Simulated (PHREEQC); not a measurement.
HCl is added in steps, without added water, to 1 kg of water holding 0.025 mol/kgw NH3, 2e-07 mol/kgw H4SiO4 and 0.00014 mol/kgw KH2PO4, at 25 °C. Oxygen alone is held at its pressure in air (log pO2 = -0.68). No CO2 enters from the air. Only these solids could form: Chalcedony.

Base run: PHREEQC, ion-association model, wateq4f.dat. Each further column changes one thing. The table gives H2PO4- (mol/kgw).

| HCl added (mol) | base | NH3 replaced by NH4Cl at the same molality | H4SiO4 from 2e-07 to 1e-06 mol/kgw | H4SiO4 left out | no solid may form |
|---|---|---|---|---|---|
| 0 | 3.35e-8 | 0.000137 | 3.35e-8 | 3.34e-8 | 3.35e-8 |
| 0.003 | 1.48e-7 | 0.000106 | 1.48e-7 | 1.48e-7 | 1.48e-7 |
| 0.0045 | 2.21e-7 | 9.41e-5 | 2.21e-7 | 2.20e-7 | 2.21e-7 |
| 0.0075 | 3.92e-7 | 7.75e-5 | 3.92e-7 | 3.92e-7 | 3.92e-7 |
| 0.0105 | 6.22e-7 | 6.61e-5 | 6.22e-7 | 6.22e-7 | 6.22e-7 |
| 0.012 | 7.73e-7 | 6.16e-5 | 7.73e-7 | 7.73e-7 | 7.73e-7 |
| 0.015 | 1.20e-6 | 5.43e-5 | 1.20e-6 | 1.20e-6 | 1.20e-6 |
| 0.018 | 1.98e-6 | 4.86e-5 | 1.98e-6 | 1.98e-6 | 1.98e-6 |
| 0.0195 | 2.68e-6 | 4.62e-5 | 2.68e-6 | 2.68e-6 | 2.68e-6 |
| 0.0225 | 6.59e-6 | 4.22e-5 | 6.59e-6 | 6.59e-6 | 6.59e-6 |
| 0.0255 | 0.000133 | 3.88e-5 | 0.000133 | 0.000133 | 0.000133 |
| 0.027 | 0.000115 | 3.73e-5 | 0.000115 | 0.000115 | 0.000115 |
| 0.03 | 9.08e-5 | 3.46e-5 | 9.08e-5 | 9.08e-5 | 9.08e-5 |

H3PO4, which wateq4f.dat lacks, is added to it with the constant of phreeqc.dat.
